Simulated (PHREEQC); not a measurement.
## Buffer: an equilibrium model

Make-up at 10 °C: 0.057 mol/kgw KH2PO4, 0.0015 mol/kgw Na2HPO4 and 4.7e-05 mol/kgw NaCl. Closed to the air; pH follows from the charge balance.

All values are PHREEQC results (ion-association model, phreeqc.dat), not measurements.

Each row changes one thing in this solution. Precipitation was switched off in this run.

```
case                                     pH  ionic strength (mol/kgw)  HPO4-2 (mol/kgw)  KHPO4- (mol/kgw)  H3PO4 (mol/kgw)  NaHPO4- (mol/kgw)
-------------------------------------  ----  ------------------------  ----------------  ----------------  ---------------  -----------------
as made                                5.39                    0.0614           0.00145           7.03e-5          2.31e-5            3.82e-6
Na2HPO4 from 0.0015 to 0.0003 mol/kgw  4.82                    0.0580          0.000385           1.89e-5          8.60e-5            2.19e-7
temperature from 10 to 35 °C           5.32                    0.0614           0.00147           6.88e-5          3.62e-5            3.74e-6
diluted 10-fold with water             5.57                   0.00616          0.000153           1.23e-6          1.72e-6            6.61e-8
NaCl left out                          5.39                    0.0614           0.00145           7.03e-5          2.31e-5            3.76e-6
KH2PO4 from 0.057 to 0.0627 mol/kgw    5.34                    0.0671           0.00145           7.53e-5          2.82e-5            3.73e-6
0.0033 mol/kgw HF added                3.71                    0.0603           3.08e-5           1.50e-6          0.00110            8.14e-8
0.0023 mol/kgw NaHCO3 added            5.74                    0.0654           0.00321          0.000152          9.87e-6            1.45e-5
0.003 mol/kgw HCl added                3.65                    0.0603           2.67e-5           1.30e-6          0.00127            7.06e-8
```

Constants without temperature data keep their 25 °C values here.
